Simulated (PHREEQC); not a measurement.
Part of a PHREEQC output (ion-association model, phreeqc.dat) (species under 1e-09 mol/kgw left out):

```
Initial solution 1.

-----------------------------Solution composition------------------------------

	Elements           Molality       Moles

	Al                3.419e-04   3.419e-04
	Ca                5.874e-03   5.874e-03
	Cl                9.607e-03   9.607e-03
	Cu(2)             2.869e-05   2.869e-05
	K                 4.406e-06   4.406e-06
	Mg                6.922e-03   6.922e-03
	Na                2.218e-03   2.218e-03
	O(0)              5.209e-04   5.209e-04
	S(6)              9.698e-03   9.698e-03

----------------------------Description of solution----------------------------

                                       pH  =   3.590
                                       pe  =  12.600
    Specific Conductance (µS/cm,  70°C)  = 4863
                        Density (g/cm³)  =   0.97935
                               Volume (L)  =   1.02287
                        Activity of water  =   0.999
                 Ionic strength (mol/kgw)  =   3.349e-02
                       Mass of water (kg)  =   1.000e+00
                 Total alkalinity (eq/kg)  =  -4.949e-04
                       Temperature (°C)  =  70.00
                  Electrical balance (eq)  =   3.891e-04
 Percent error, 100*(Cat-|An|)/(Cat+|An|)  =   0.98
                               Iterations  =   9
                                  Total H  = 1.110130e+02
                                  Total O  = 5.554556e+01

---------------------------------Redox couples---------------------------------

	Redox couple             pe  Eh (volts)

	O(-2)/O(0)          13.7958      0.9393

----------------------------Distribution of species----------------------------

                                               Log       Log       Log    mole V
   Species          Molality    Activity  Molality  Activity     Gamma  cm³/mol

   H+              2.990e-04   2.570e-04    -3.524    -3.590    -0.066      0.00
   H2O             5.551e+01   9.995e-01     1.744    -0.000     0.000     18.43
Al            3.419e-04
   AlSO4+          2.350e-04   1.955e-04    -3.629    -3.709    -0.080     (0)
   Al+3            6.124e-05   1.568e-05    -4.213    -4.805    -0.592    -44.73
   Al(SO4)2-       2.116e-05   1.760e-05    -4.674    -4.754    -0.080     (0)
   AlOH+2          1.788e-05   8.823e-06    -4.748    -5.054    -0.307    -29.17
   Al(OH)2+        6.577e-06   5.512e-06    -5.182    -5.259    -0.077     (0)
   Al(OH)3         3.582e-08   3.609e-08    -7.446    -7.443     0.003     (0)
   AlHSO4+2        1.746e-08   8.299e-09    -7.758    -8.081    -0.323     (0)
Ca            5.874e-03
   Ca+2            4.594e-03   2.266e-03    -2.338    -2.645    -0.307    -17.97
   CaSO4           1.273e-03   1.283e-03    -2.895    -2.892     0.003      8.53
   CaHSO4+         6.020e-06   4.999e-06    -5.220    -5.301    -0.081     (0)
Cl            9.607e-03
   Cl-             9.605e-03   7.936e-03    -2.017    -2.100    -0.083     17.98
   CuCl+           1.797e-06   1.488e-06    -5.745    -5.827    -0.082     -6.20
   CuCl2           9.602e-09   9.677e-09    -8.018    -8.014     0.003     62.72
Cu(2)         2.869e-05
   Cu+2            2.041e-05   1.027e-05    -4.690    -4.988    -0.298    -27.25
   CuSO4           6.472e-06   6.522e-06    -5.189    -5.186     0.003     16.49
   CuCl+           1.797e-06   1.488e-06    -5.745    -5.827    -0.082     -6.20
   CuCl2           9.602e-09   9.677e-09    -8.018    -8.014     0.003     62.72
K             4.406e-06
   K+              4.268e-06   3.521e-06    -5.370    -5.453    -0.084     10.02
   KSO4-           1.387e-07   1.162e-07    -6.858    -6.935    -0.077     34.32
Mg            6.922e-03
   Mg+2            3.932e-03   1.977e-03    -2.405    -2.704    -0.299    -23.01
   MgSO4           2.990e-03   3.013e-03    -2.524    -2.521     0.003      6.87
   MgOH+           1.128e-09   9.532e-10    -8.948    -9.021    -0.073     (0)
Na            2.218e-03
   Na+             2.185e-03   1.822e-03    -2.661    -2.739    -0.079      0.13
   NaSO4-          3.315e-05   2.778e-05    -4.480    -4.556    -0.077     11.87
O(0)          5.209e-04
   O2              2.605e-04   2.625e-04    -3.584    -3.581     0.003     32.79
S(6)          9.698e-03
   SO4-2           4.890e-03   2.375e-03    -2.311    -2.624    -0.314     16.50
   MgSO4           2.990e-03   3.013e-03    -2.524    -2.521     0.003      6.87
   CaSO4           1.273e-03   1.283e-03    -2.895    -2.892     0.003      8.53
   AlSO4+          2.350e-04   1.955e-04    -3.629    -3.709    -0.080     (0)
   HSO4-           2.209e-04   1.835e-04    -3.656    -3.736    -0.081     41.59
   NaSO4-          3.315e-05   2.778e-05    -4.480    -4.556    -0.077     11.87
   Al(SO4)2-       2.116e-05   1.760e-05    -4.674    -4.754    -0.080     (0)
   CuSO4           6.472e-06   6.522e-06    -5.189    -5.186     0.003     16.49
   CaHSO4+         6.020e-06   4.999e-06    -5.220    -5.301    -0.081     (0)
   KSO4-           1.387e-07   1.162e-07    -6.858    -6.935    -0.077     34.32
   AlHSO4+2        1.746e-08   8.299e-09    -7.758    -8.081    -0.323     (0)

------------------------------Saturation indices-------------------------------

  Phase               SI** log IAP   log K(343 K,   1 atm)

  Al(OH)3(a)       -2.29      5.96    8.25  Al(OH)3
  Alunite           2.65     -3.58   -6.23  KAl3(SO4)2(OH)6
  Gibbsite          0.05      5.96    5.92  Al(OH)3
  Gypsum           -0.58     -5.27   -4.69  CaSO4:2H2O
  H2(g)           -32.56    -35.70   -3.14  H2
  H2O(g)           -0.52     -0.00    0.51  H2O
  Halite           -6.44     -4.84    1.60  NaCl
  O2(g)            -0.49     -3.58   -3.09  O2
  Sylvite          -8.65     -7.55    1.10  KCl

**For a gas, SI = log10(fugacity). Fugacity = pressure * phi / 1 atm.
  For ideal gases, phi = 1.
```

Question: What share of the Na does its main species hold, and what mean charge does dissolved Na carry?

Answer: Na+ holds 99 % of the Na; over all its species the charge per Na is 0.97.

No solid was allowed to form. Species that the database lacks are ignored. At this temperature some constants are extrapolated from 25 °C, and those without enthalpy data are left unchanged. Rows of some solids may be left out of the saturation table. Solids whose constants lack an enthalpy keep their 25 °C log K in the table.
